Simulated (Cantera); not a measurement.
Input (Python, Cantera) and output of one run.

```python
import numpy as np
import cantera as ct

gas_names = """
    NO Hg N O N2
""".split()
cond_names = """
    HgO(s) Hg(cr) Hg(L)
""".split()


# ... load() reads the species with a 1 bar reference pressure and builds the phases ...
species = {s.name: s for s in load("nasa_gas.yaml", gas_names) + load("nasa_condensed.yaml", cond_names)}
# Each term lists the table entries of one substance; the one whose range holds T is used.
reactions = {
    'NO(g) + Hg(g) = N(g) + HgO':
        [(-1, ['NO']), (-1, ['Hg']), (1, ['N']), (1, ['HgO(s)'])],
    'HgO = O(g) + Hg(g)':
        [(-1, ['HgO(s)']), (1, ['O']), (1, ['Hg'])],
    'N2(g) + 2 HgO = 2 NO(g) + 2 Hg':
        [(-1, ['N2']), (-2, ['HgO(s)']), (2, ['NO']), (2, ['Hg(cr)', 'Hg(L)'])],
}


def pick(names, T):
    return next(species[n] for n in names if species[n].thermo.min_temp <= T <= species[n].thermo.max_temp)


results = []
for label, terms in reactions.items():
    print(label)
    print("     T/K   dH/kJ  dS/(J/K)   dG/kJ   log10 K")
    for T in [600, 625, 650, 675, 700, 725, 750, 775, 800]:
        used = [(nu, pick(names, T)) for nu, names in terms]
        dH = sum(nu * s.thermo.h(T) for nu, s in used) / 1e6
        dS = sum(nu * s.thermo.s(T) for nu, s in used) / 1e3
        dG = dH - T * dS / 1e3
        logK = -dG * 1e6 / (ct.gas_constant * T * np.log(10))
        results.append((label, T, dH, dS, dG, logK, [s.name for _, s in used]))
        print(f"{T:8g} {dH:8.1f} {dS:8.1f} {dG:8.1f} {logK:8.2f}")
```

Output:

```
NO(g) + Hg(g) = N(g) + HgO
     T/K   dH/kJ  dS/(J/K)   dG/kJ   log10 K
     600    235.1   -148.9    324.5   -28.25
     625    235.7   -148.0    328.2   -27.43
     650    236.3   -147.1    331.9   -26.67
     675    236.9   -146.2    335.5   -25.96
     700    237.5   -145.3    339.2   -25.31
     725    238.1   -144.4    342.8   -24.70
     750    238.7   -143.6    346.4   -24.12
     775    239.3   -142.8    350.0   -23.59
     800    239.9   -142.0    353.5   -23.08
HgO = O(g) + Hg(g)
     T/K   dH/kJ  dS/(J/K)   dG/kJ   log10 K
     600    399.1    260.9    242.5   -21.11
     625    398.8    260.4    236.0   -19.72
     650    398.4    259.9    229.5   -18.44
     675    398.1    259.4    223.0   -17.26
     700    397.7    258.9    216.5   -16.16
     725    397.4    258.4    210.1   -15.13
     750    397.0    257.9    203.6   -14.18
     775    396.6    257.4    197.2   -13.29
     800    396.2    256.9    190.7   -12.45
N2(g) + 2 HgO = 2 NO(g) + 2 Hg
     T/K   dH/kJ  dS/(J/K)   dG/kJ   log10 K
     600    360.0    232.7    220.4   -19.19
     625    359.5    231.8    214.6   -17.93
     650    358.9    230.9    208.8   -16.78
     675    358.3    230.0    203.0   -15.71
     700    357.7    229.2    197.3   -14.72
     725    357.1    228.3    191.6   -13.80
     750    356.5    227.5    185.9   -12.95
     775    355.8    226.6    180.2   -12.15
     800    355.2    225.8    174.5   -11.40
```

Source: NASA polynomial tables (part measured, part estimated), evaluated in Cantera. Condensed species are held in their standard states even where they would react or evaporate.
